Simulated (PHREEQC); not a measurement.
Part of a PHREEQC output (ion-association model, phreeqc.dat) (species under 1e-09 mol/kgw left out):

```
Initial solution 1.

-----------------------------Solution composition------------------------------

	Elements           Molality       Moles

	B                 1.440e-04   1.440e-04
	Cu(2)             2.500e-02   2.500e-02
	N(5)              5.000e-02   5.000e-02
	S(6)              6.400e-02   6.400e-02

----------------------------Description of solution----------------------------

                                       pH  =   1.236      Charge balance
                                       pe  =   4.000
    Specific Conductance (µS/cm,  80°C)  = 68883
                        Density (g/cm³)  =   0.97913
                               Volume (L)  =   1.03253
                        Activity of water  =   0.996
                 Ionic strength (mol/kgw)  =   1.443e-01
                       Mass of water (kg)  =   1.000e+00
                 Total alkalinity (eq/kg)  =  -1.280e-01
                       Temperature (°C)  =  80.00
                  Electrical balance (eq)  =  -1.843e-14
 Percent error, 100*(Cat-|An|)/(Cat+|An|)  =  -0.00
                               Iterations  =  10
                                  Total H  = 1.111409e+02
                                  Total O  = 5.591265e+01

----------------------------Distribution of species----------------------------

                                               Log       Log       Log    mole V
   Species          Molality    Activity  Molality  Activity     Gamma  cm³/mol

   H+              7.328e-02   5.813e-02    -1.135    -1.236    -0.101      0.00
   H2O             5.551e+01   9.964e-01     1.744    -0.002     0.000     18.54
B             1.440e-04
   H3BO3           1.440e-04   1.489e-04    -3.842    -3.827     0.014     41.75
Cu(2)         2.500e-02
   Cu+2            2.168e-02   7.013e-03    -1.664    -2.154    -0.490    -27.09
   CuSO4           3.324e-03   3.436e-03    -2.478    -2.464     0.014     16.92
   CuOH+           1.672e-09   1.202e-09    -8.777    -8.920    -0.143     (0)
N(5)          5.000e-02
   NO3-            5.000e-02   3.486e-02    -1.301    -1.458    -0.157     32.58
S(6)          6.400e-02
   HSO4-           5.472e-02   4.033e-02    -1.262    -1.394    -0.133     41.80
   SO4-2           5.958e-03   1.741e-03    -2.225    -2.759    -0.534     17.20
   CuSO4           3.324e-03   3.436e-03    -2.478    -2.464     0.014     16.92

------------------------------Saturation indices-------------------------------

  Phase               SI** log IAP   log K(353 K,   1 atm)

  H2(g)           -10.69    -13.82   -3.13  H2
  H2O(g)           -0.34     -0.00    0.33  H2O
  O2(g)           -46.65    -49.75   -3.11  O2

**For a gas, SI = log10(fugacity). Fugacity = pressure * phi / 1 atm.
  For ideal gases, phi = 1.
```

**Question.** What share of the S does its main species hold, and what mean charge does dissolved S carry?

**Answer.** HSO4- holds 85 % of the S; over all its species the charge per S is -1.04.

No solid was allowed to form. Away from 25 °C the constants follow the database's enthalpies or fits; those with neither stay at their 25 °C values. Rows of some solids may be left out of the saturation table. The pe isn't typed and stays at its default of 4, so the indices of metals, sulfur and redox gases mean little. Solids whose constants lack an enthalpy keep their 25 °C log K in the table.
